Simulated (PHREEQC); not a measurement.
PHREEQC input (ion-association model, phreeqc.dat):

```
SOLUTION 1
  temp 25
  units mol/kgw
  pH 7 charge
  Br 0.0036
  Ca 0.0018
END
```

Output:

```
Initial solution 1.

-----------------------------Solution composition------------------------------

	Elements           Molality       Moles

	Br                3.600e-03   3.600e-03
	Ca                1.800e-03   1.800e-03

----------------------------Description of solution----------------------------

                                       pH  =   6.991      Charge balance
                                       pe  =   4.000
    Specific Conductance (µS/cm,  25°C)  = 450
                        Density (g/cm³)  =   0.99735
                               Volume (L)  =   1.00302
                        Activity of water  =   1.000
                 Ionic strength (mol/kgw)  =   5.400e-03
                       Mass of water (kg)  =   1.000e+00
                 Total alkalinity (eq/kg)  =  -2.280e-19
                       Temperature (°C)  =  25.00
                  Electrical balance (eq)  =   2.174e-14
 Percent error, 100*(Cat-|An|)/(Cat+|An|)  =   0.00
                               Iterations  =   4
                                  Total H  = 1.110124e+02
                                  Total O  = 5.550622e+01

----------------------------Distribution of species----------------------------

                                               Log       Log       Log    mole V
   Species          Molality    Activity  Molality  Activity     Gamma  cm³/mol

   H+              1.096e-07   1.021e-07    -6.960    -6.991    -0.031      0.00
   OH-             1.073e-07   9.910e-08    -6.969    -7.004    -0.035     -4.06
   H2O             5.551e+01   9.999e-01     1.744    -0.000     0.000     18.07
Br            3.600e-03
   Br-             3.600e-03   3.322e-03    -2.444    -2.479    -0.035     24.60
Ca            1.800e-03
   Ca+2            1.800e-03   1.326e-03    -2.745    -2.878    -0.133    -18.01
   CaOH+           2.330e-09   2.154e-09    -8.633    -8.667    -0.034     (0)
H(0)          1.475e-25
   H2              7.375e-26   7.384e-26   -25.132   -25.132     0.001     28.61
O(0)          0.000e+00
   O2              0.000e+00   0.000e+00   -42.117   -42.117     0.001     30.40

------------------------------Saturation indices-------------------------------

  Phase               SI** log IAP   log K(298 K,   1 atm)

  H2(g)           -22.03    -25.13   -3.10  H2
  H2O(g)           -1.50     -0.00    1.50  H2O
  O2(g)           -39.22    -42.12   -2.89  O2

**For a gas, SI = log10(fugacity). Fugacity = pressure * phi / 1 atm.
  For ideal gases, phi = 1.
```

No solid was allowed to form. Rows of some solids may be left out of the saturation table. The pe isn't typed and stays at its default of 4, so the indices of metals, sulfur and redox gases mean little.
